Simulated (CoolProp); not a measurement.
A single-stage vapour-compression cycle with R1234ze(Z): evaporating at 323.15 K (dew point), condensing at 362.15 K (bubble point), superheat 8 K, subcooling 2 K, compressor efficiency 0.6, no pressure losses. Each further row changes one setting.

Computed with CoolProp (reference Helmholtz-energy equation of state, Akasaka 2019).

```csv
case,cooling COP,pressure ratio,discharge temperature (K),refrigerating effect (kJ/kg),volumetric capacity (kJ/m³)
as stated,4.09,2.71,379.6,145,2640
evaporating temperature 328.15 K,4.87,2.35,378.1,148,3100
condensing temperature 357.15 K,4.85,2.42,373.8,152,2770
subcooling 7 K,4.30,2.71,379.6,152,2770
superheat 18 K,4.16,2.71,389.7,155,2700
compressor efficiency 0.5,3.41,2.71,385.7,145,2640
```
